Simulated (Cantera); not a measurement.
Cantera run:

```python
import numpy as np
import cantera as ct

gas_names = """
    H HO2 H2 H2O H2O2 O OH O2 O3 Si SiH SiH2 SiH3 SiH4 SiO SiO2 Si2 Si3
""".split()
cond_names = """
    H2O(s) H2O(L) Si(cr) Si(L) SiO2(Lqz) SiO2(hqz) SiO2(L)
""".split()


# ... load() reads the species with a 1 bar reference pressure and builds the phases ...
atoms = {
    'Si': {'Si': 1},
    'H2O': {'H': 2, 'O': 1},
    'H2': {'H': 2},
}
top_T = {}  # K; cautious upper limits of use, not melting points


# ... equilibrate(T, P, feed) seeds the gas with the atoms and calls Mixture.equilibrate('TP', solver="vcs", rtol=1e-11, max_steps=5000) ...
results = []
P = 1000  # Pa
for T in [1275, 1350, 1425, 1500, 1575, 1650, 1725, 1800, 1875, 1950, 2025, 2100]:
    for m in [0.59, 0.81, 1.1, 1.5, 2, 2.8, 3.8]:
        feed = {'Si': 1, 'H2O': m, 'H2': 200}  # mol
        mix = equilibrate(T, P, feed)
        results.append((T, P, feed, dict(zip(mix.species_names, mix.species_moles))))

for T, P, feed, n in results:
    print(f"{T:7g} {feed['H2O']:10.4g}  " + (" + ".join(c for c in cond_names if n.get(c, 0) > 1e-12) or "gas only"))
```

Output:

```
   1275       0.59  Si(cr) + SiO2(hqz)
   1275       0.81  Si(cr) + SiO2(hqz)
   1275        1.1  Si(cr) + SiO2(hqz)
   1275        1.5  Si(cr) + SiO2(hqz)
   1275          2  SiO2(hqz)
   1275        2.8  SiO2(hqz)
   1275        3.8  SiO2(hqz)
   1350       0.59  Si(cr) + SiO2(hqz)
   1350       0.81  Si(cr) + SiO2(hqz)
   1350        1.1  Si(cr) + SiO2(hqz)
   1350        1.5  Si(cr) + SiO2(hqz)
   1350          2  SiO2(hqz)
   1350        2.8  SiO2(hqz)
   1350        3.8  SiO2(hqz)
   1425       0.59  Si(cr)
   1425       0.81  Si(cr)
   1425        1.1  SiO2(hqz)
   1425        1.5  SiO2(hqz)
   1425          2  SiO2(hqz)
   1425        2.8  SiO2(hqz)
   1425        3.8  SiO2(hqz)
   1500       0.59  Si(cr)
   1500       0.81  Si(cr)
   1500        1.1  SiO2(hqz)
   1500        1.5  SiO2(hqz)
   1500          2  SiO2(hqz)
   1500        2.8  SiO2(hqz)
   1500        3.8  SiO2(hqz)
   1575       0.59  Si(cr)
   1575       0.81  Si(cr)
   1575        1.1  SiO2(hqz)
   1575        1.5  SiO2(hqz)
   1575          2  SiO2(hqz)
   1575        2.8  SiO2(hqz)
   1575        3.8  SiO2(hqz)
   1650       0.59  Si(cr)
   1650       0.81  Si(cr)
   1650        1.1  gas only
   1650        1.5  SiO2(hqz)
   1650          2  SiO2(hqz)
   1650        2.8  SiO2(hqz)
   1650        3.8  SiO2(hqz)
   1725       0.59  Si(L)
   1725       0.81  Si(L)
   1725        1.1  gas only
   1725        1.5  gas only
   1725          2  gas only
   1725        2.8  gas only
   1725        3.8  SiO2(L)
   1800       0.59  Si(L)
   1800       0.81  Si(L)
   1800        1.1  gas only
   1800        1.5  gas only
   1800          2  gas only
   1800        2.8  gas only
   1800        3.8  gas only
   1875       0.59  Si(L)
   1875       0.81  gas only
   1875        1.1  gas only
   1875        1.5  gas only
   1875          2  gas only
   1875        2.8  gas only
   1875        3.8  gas only
   1950       0.59  gas only
   1950       0.81  gas only
   1950        1.1  gas only
   1950        1.5  gas only
   1950          2  gas only
   1950        2.8  gas only
   1950        3.8  gas only
   2025       0.59  gas only
   2025       0.81  gas only
   2025        1.1  gas only
   2025        1.5  gas only
   2025          2  gas only
   2025        2.8  gas only
   2025        3.8  gas only
   2100       0.59  gas only
   2100       0.81  gas only
   2100        1.1  gas only
   2100        1.5  gas only
   2100          2  gas only
   2100        2.8  gas only
   2100        3.8  gas only
```

Cantera equilibrium calculation (NASA polynomials, part measured and part estimated; ideal gas, pure solids and liquids). Mutual solubility and eutectic melting of coexisting phases are not modelled. The tables hold silica as quartz up to 1696 K and as liquid above; real silica turns to tridymite and cristobalite and melts near 1996 K.
